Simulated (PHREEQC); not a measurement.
PHREEQC input (Pitzer model, pitzer.dat):

```
SOLUTION 1
  temp 25
  units mol/kgw
  pH 7 charge
  Cl 0.17
  Li 0.17
END
```

Output (species under 1e-12 mol/kgw left out):

```
Initial solution 1.

-----------------------------Solution composition------------------------------

	Elements           Molality       Moles

	Cl                1.700e-01   1.700e-01
	Li                1.700e-01   1.700e-01

----------------------------Description of solution----------------------------

                                       pH  =   6.954      Charge balance
                                       pe  =   4.000
    Specific Conductance (µS/cm,  25°C)  = 15627
                        Density (g/cm³)  =   1.00128
                               Volume (L)  =   1.00592
                        Activity of water  =   0.994
                 Ionic strength (mol/kgw)  =   1.700e-01
                       Mass of water (kg)  =   1.000e+00
                 Total alkalinity (eq/kg)  =   2.822e-16
                       Temperature (°C)  =  25.00
                  Electrical balance (eq)  =  -5.100e-13
 Percent error, 100*(Cat-|An|)/(Cat+|An|)  =  -0.00
                               Iterations  =   5
                         Gamma iterations  =   3
                      Osmotic coefficient  =   0.94043
                         Density of water  =   0.99704
                                  Total H  = 1.110124e+02
                                  Total O  = 5.550622e+01

----------------------------Distribution of species----------------------------

                                                    MacInnes  MacInnes
                                MacInnes       Log       Log       Log    mole V
   Species          Molality    Activity  Molality  Activity     Gamma  cm³/mol

   OH-             1.368e-07   9.058e-08    -6.864    -7.043    -0.179     -3.56
   H+              1.368e-07   1.111e-07    -6.864    -6.954    -0.090      0.00
   H2O             5.551e+01   9.943e-01     1.744    -0.003     0.000     18.07
Cl            1.700e-01
   Cl-             1.700e-01   1.239e-01    -0.770    -0.907    -0.137     18.43
Li            1.700e-01
   Li+             1.700e-01   1.371e-01    -0.770    -0.863    -0.093     -1.06

------------------------------Saturation indices-------------------------------

  Phase               SI** log IAP   log K(298 K,   1 atm)

  H2O(g)           -1.51     -0.00    1.50  H2O

**For a gas, SI = log10(fugacity). Fugacity = pressure * phi / 1 atm.
  For ideal gases, phi = 1.
```

Precipitation was switched off in this run. Rows of some solids may be left out of the saturation table. The pe isn't typed and stays at its default of 4, so the indices of metals, sulfur and redox gases mean little.
